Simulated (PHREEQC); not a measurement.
Part of a PHREEQC output (ion-association model, phreeqc.dat) (species under 1e-09 mol/kgw left out):

```
Initial solution 1.

-----------------------------Solution composition------------------------------

	Elements           Molality       Moles

	F                 2.434e-01   2.434e-01
	K                 2.800e-03   2.800e-03
	N(-3)             7.800e-02   7.800e-02
	Si                3.900e-02   3.900e-02

----------------------------Description of solution----------------------------

                                       pH  =   3.170      Charge balance
                                       pe  =   4.000
    Specific Conductance (µS/cm,  70°C)  = 11714
                        Density (g/cm³)  =   0.98171
                               Volume (L)  =   1.02606
                        Activity of water  =   0.998
                 Ionic strength (mol/kgw)  =   1.199e-01
                       Mass of water (kg)  =   1.000e+00
                 Total alkalinity (eq/kg)  =  -1.626e-01
                       Temperature (°C)  =  70.00
                  Electrical balance (eq)  =   2.099e-11
 Percent error, 100*(Cat-|An|)/(Cat+|An|)  =   0.00
                               Iterations  =  14
                                  Total H  = 1.113366e+02
                                  Total O  = 5.550902e+01

----------------------------Distribution of species----------------------------

                                               Log       Log       Log    mole V
   Species          Molality    Activity  Molality  Activity     Gamma  cm³/mol

   H+              8.395e-04   6.756e-04    -3.076    -3.170    -0.094      0.00
   H2O             5.551e+01   9.977e-01     1.744    -0.001     0.000     18.43
F             2.434e-01
   SiF6-2          3.830e-02   1.243e-02    -1.417    -1.905    -0.489     44.33
   HF              8.386e-03   8.621e-03    -2.076    -2.064     0.012     13.74
   F-              4.863e-03   3.545e-03    -2.313    -2.450    -0.137     -1.73
   HF2-            1.777e-04   1.337e-04    -3.750    -3.874    -0.123     22.94
K             2.800e-03
   K+              2.800e-03   2.050e-03    -2.553    -2.688    -0.136     10.18
N(-3)         7.800e-02
   NH4+            7.800e-02   5.526e-02    -1.108    -1.258    -0.150     18.43
   NH3             7.058e-07   7.255e-07    -6.151    -6.139     0.012     24.63
Si            3.900e-02
   SiF6-2          3.830e-02   1.243e-02    -1.417    -1.905    -0.489     44.33
   H4SiO4          7.007e-04   7.204e-04    -3.154    -3.142     0.012     49.70

------------------------------Saturation indices-------------------------------

  Phase               SI** log IAP   log K(343 K,   1 atm)

  Chalcedony       -0.04     -3.14   -3.10  SiO2
  H2(g)           -14.52    -17.66   -3.14  H2
  H2O(g)           -0.52     -0.00    0.51  H2O
  NH3(g)           -7.14     -6.14    1.00  NH3
  O2(g)           -41.36    -44.44   -3.09  O2
  Quartz            0.26     -3.14   -3.40  SiO2
  SiO2(a)          -0.75     -3.14   -2.39  SiO2

**For a gas, SI = log10(fugacity). Fugacity = pressure * phi / 1 atm.
  For ideal gases, phi = 1.
```

### Question
What share of the F does its main species hold, and what mean charge does dissolved F carry?

### Answer
SiF6-2 holds 94 % of the F; over all its species the charge per F is -0.34.

Precipitation was switched off in this run. Saturation is exceeded, for instance for Quartz (slow to form); the values hold only as long as no solid forms. Constants without temperature data keep their 25 °C values here. SiF6-2 is the database's only silicon fluoride. Rows of some solids may be left out of the saturation table. The pe isn't typed and stays at its default of 4, so the indices of metals, sulfur and redox gases mean little. The printed conductance leaves out ions that have no diffusion coefficient in the database. Solids whose constants lack an enthalpy keep their 25 °C log K in the table.
